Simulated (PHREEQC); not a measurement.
Ca(OH)2 is added in steps, without added water, to 1 kg of water holding 0.031 mol HF, 0.00013 mol NaF, 1.8e-06 mol H4SiO4 and 0.15 mol HCl, at 25 °C. Oxygen alone is held at its pressure in air (log pO2 = -0.68). CO2 from the air is kept out. Solids allowed: Fluorite, Portlandite, SiO2(a), Halite. Others were left out.

Base run: PHREEQC, ion-association model, wateq4f.dat. Each further column changes one thing. The table gives pH.

```json
[
 {"Ca(OH)2 added (mol)": "0", "base": "0.92", "diluted 5-fold with water": "1.58", "temperature from 25 to 20 °C": "0.92", "HCl from 0.15 to 0.225 mol/kgw": "0.75", "no solid may form": "0.92"},
 {"Ca(OH)2 added (mol)": "0.006125", "base": "0.94", "diluted 5-fold with water": "1.74", "temperature from 25 to 20 °C": "0.93", "HCl from 0.15 to 0.225 mol/kgw": "0.77", "no solid may form": "0.95"},
 {"Ca(OH)2 added (mol)": "0.01837", "base": "0.98", "diluted 5-fold with water": "10.60", "temperature from 25 to 20 °C": "0.97", "HCl from 0.15 to 0.225 mol/kgw": "0.80", "no solid may form": "1.04"},
 {"Ca(OH)2 added (mol)": "0.0245", "base": "1.01", "diluted 5-fold with water": "11.95", "temperature from 25 to 20 °C": "1.01", "HCl from 0.15 to 0.225 mol/kgw": "0.82", "no solid may form": "1.09"},
 {"Ca(OH)2 added (mol)": "0.03675", "base": "1.09", "diluted 5-fold with water": "12.38", "temperature from 25 to 20 °C": "1.09", "HCl from 0.15 to 0.225 mol/kgw": "0.87", "no solid may form": "?"},
 {"Ca(OH)2 added (mol)": "0.04288", "base": "1.14", "diluted 5-fold with water": "12.38", "temperature from 25 to 20 °C": "1.14", "HCl from 0.15 to 0.225 mol/kgw": "0.90", "no solid may form": "?"},
 {"Ca(OH)2 added (mol)": "0.05513", "base": "1.27", "diluted 5-fold with water": "12.38", "temperature from 25 to 20 °C": "1.27", "HCl from 0.15 to 0.225 mol/kgw": "0.96", "no solid may form": "?"},
 {"Ca(OH)2 added (mol)": "0.06125", "base": "1.35", "diluted 5-fold with water": "12.38", "temperature from 25 to 20 °C": "1.35", "HCl from 0.15 to 0.225 mol/kgw": "1.00", "no solid may form": "?"},
 {"Ca(OH)2 added (mol)": "0.0735", "base": "1.59", "diluted 5-fold with water": "12.38", "temperature from 25 to 20 °C": "1.58", "HCl from 0.15 to 0.225 mol/kgw": "1.09", "no solid may form": "2.21"},
 {"Ca(OH)2 added (mol)": "0.07963", "base": "1.78", "diluted 5-fold with water": "12.38", "temperature from 25 to 20 °C": "1.78", "HCl from 0.15 to 0.225 mol/kgw": "1.14", "no solid may form": "2.73"},
 {"Ca(OH)2 added (mol)": "0.09187", "base": "11.15", "diluted 5-fold with water": "12.38", "temperature from 25 to 20 °C": "11.27", "HCl from 0.15 to 0.225 mol/kgw": "1.27", "no solid may form": "11.13"},
 {"Ca(OH)2 added (mol)": "0.098", "base": "11.88", "diluted 5-fold with water": "12.38", "temperature from 25 to 20 °C": "12.00", "HCl from 0.15 to 0.225 mol/kgw": "1.35", "no solid may form": "11.86"}
]
```

Task: Complete the blanks.

Result: 
- 0.03675, no solid may form: 1.21
- 0.04288, no solid may form: 1.29
- 0.05513, no solid may form: 1.49
- 0.06125, no solid may form: 1.64

wateq4f.dat counts part of the HF as a dimer, H2F2, which phreeqc.dat doesn't know; its constant is uncertain. SiF6-2 is the database's only silicon fluoride. In at least one series the solution becomes supersaturated in solids that the run did not let form, among them Fluorite.
